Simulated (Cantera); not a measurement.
Charge: 1 mol CHF₃, 0.49 mol F₂, 0.21 mol H₂, held at 3473 K and 430 Pa.

Cantera equilibrium calculation (NASA polynomials, part measured and part estimated; ideal gas, pure solids and liquids). Candidate condensed phases: C, C₆H₆, C₇H₈, C₈H₁₈; 95 gas species. Kinetics and transport are ignored.

Base state: F 0.604, H 0.157, HF 0.102, C 0.0829, CF 0.0234, C₃ 0.0168, C₂ 0.0129, H₂ 0.000345 (mole fractions); condensed: gas only.

Q: What changes in the equilibrium state with this change: CHF₃ replaced by CH₃F?

A: 
| species | before | after |
|---|---|---|
| H | 0.157 | 0.504 |
| F | 0.604 | 0.234 |
| HF | 0.102 | 0.126 |
| CF | 0.0234 | 0.00955 |
| C₃ | 0.0168 | 0.0197 |
| C₂ | 0.0129 | 0.0144 |
| C | 0.0829 | 0.0874 |
| C₂H₂ (acetylene) | 1.47e-6 | 1.68e-5 |
| H₂ | 0.000345 | 0.00355 |
| CF₂ | 0.000182 | 2.87e-5 |
| C₂H | 0.000205 | 0.000733 |

Q: What changes in the equilibrium state with this change: CHF₃ replaced by CCl₄?

A: 
| species | before | after |
|---|---|---|
| Cl | 0 | 0.664 |
| F | 0.604 | 0.148 |
| C | 0.0829 | 0.0831 |
| H | 0.157 | 0.0594 |
| HF | 0.102 | 0.00941 |
| CF | 0.0234 | 0.00574 |
| C₃ | 0.0168 | 0.0170 |
| C₂ | 0.0129 | 0.0130 |
| HCl | 0 | 0.000827 |
| CCl | 0 | 4.78e-5 |
| CF₂ | 0.000182 | 1.09e-5 |
The tables' values for CCl are old estimates; treat these amounts as uncertain.
